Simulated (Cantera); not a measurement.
A perfectly stirred reactor is fed with C₂H₆ : O₂ : N₂ = 1 : 3.5 : 21.6 (molar parts), equivalence ratio 1.0, at 7500 Torr; it is adiabatic with a 650 K inlet, and is followed from long to short residence time, starting on the burning branch (τ in s: 0.23, 0.077, 0.026, 0.009, 0.0031, 0.0011, 0.00036, 0.00012, 4.2e-05).

Detailed kinetics in Cantera: GRI-Mech 3.0 (53 species, 325 reactions).

**Question.** Predict: blow-out, bracketed by the residence times tried; x(C₂H₆) at τ = 0.230 s; x(O₂) at τ = 0.230 s; x(H₂O₂) at τ = 0.230 s; x(CH₂O) at τ = 0.230 s; x(N₂O) at τ = 0.230 s; x(C₂H₆) at τ = 3.10 ms; x(O₂) at τ = 3.10 ms; x(H₂O₂) at τ = 3.10 ms; x(CH₂O) at τ = 3.10 ms; x(N₂O) at τ = 3.10 ms.

**Answer.** 
```json
{
  "blow_out_bracketed_by_the_residence_times_tried": "burning at 0.120 ms, out at 42.0 µs",
  "x(C₂H₆) at τ = 0.230 s": "6.34e-8",
  "x(O₂) at τ = 0.230 s": "0.00126",
  "x(H₂O₂) at τ = 0.230 s": "3.73e-8",
  "x(CH₂O) at τ = 0.230 s": "1.72e-7",
  "x(N₂O) at τ = 0.230 s": "1.63e-7",
  "x(C₂H₆) at τ = 3.10 ms": "2.93e-6",
  "x(O₂) at τ = 3.10 ms": "0.00394",
  "x(H₂O₂) at τ = 3.10 ms": "1.95e-7",
  "x(CH₂O) at τ = 3.10 ms": "2.92e-6",
  "x(N₂O) at τ = 3.10 ms": "5.18e-7"
}
```
